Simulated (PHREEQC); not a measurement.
PHREEQC input (ion-association model, wateq4f.dat):

```
SOLUTION 1
  temp 82
  units mol/kgw
  pH 7 charge
  Cl 0.0399
  K 0.0049
END
```

Output (species under 1e-10 mol/kgw left out):

```
Initial solution 1.

-----------------------------Solution composition------------------------------

	Elements           Molality       Moles

	Cl                3.990e-02   3.990e-02
	K                 4.900e-03   4.900e-03

----------------------------Description of solution----------------------------

                                       pH  =   1.527      Charge balance
                                       pe  =   4.000
                        Activity of water  =   0.999
                 Ionic strength (mol/kgw)  =   3.990e-02
                       Mass of water (kg)  =   1.000e+00
                 Total alkalinity (eq/kg)  =  -3.500e-02
                       Temperature (°C)  =  82.00
                  Electrical balance (eq)  =   6.146e-12
 Percent error, 100*(Cat-|An|)/(Cat+|An|)  =   0.00
                               Iterations  =   8
                                  Total H  = 1.110474e+02
                                  Total O  = 5.550622e+01

----------------------------Distribution of species----------------------------

                                               Log       Log       Log    mole V
   Species          Molality    Activity  Molality  Activity     Gamma  cm³/mol

   H+              3.500e-02   2.970e-02    -1.456    -1.527    -0.071      0.00
   H2O             5.551e+01   9.986e-01     1.744    -0.001     0.000     18.56
Cl            3.990e-02
   Cl-             3.990e-02   3.228e-02    -1.399    -1.491    -0.092     (0)
K             4.900e-03
   K+              4.900e-03   3.964e-03    -2.310    -2.402    -0.092     (0)

------------------------------Saturation indices-------------------------------

  Phase               SI** log IAP   log K(355 K,   1 atm)

  H2(g)           -11.05    -14.41   -3.36  H2
  H2O(g)           -0.27     -0.00    0.27  H2O
  O2(g)           -45.01    -48.12   -3.11  O2

**For a gas, SI = log10(fugacity). Fugacity = pressure * phi / 1 atm.
  For ideal gases, phi = 1.
```

No solid was allowed to form. Complexes and solids missing from the database can't appear. Away from 25 °C the constants follow the database's enthalpies or fits; those with neither stay at their 25 °C values. Rows of some solids may be left out of the saturation table. The pe isn't typed and stays at its default of 4, so the indices of metals, sulfur and redox gases mean little. Solids whose constants lack an enthalpy keep their 25 °C log K in the table.
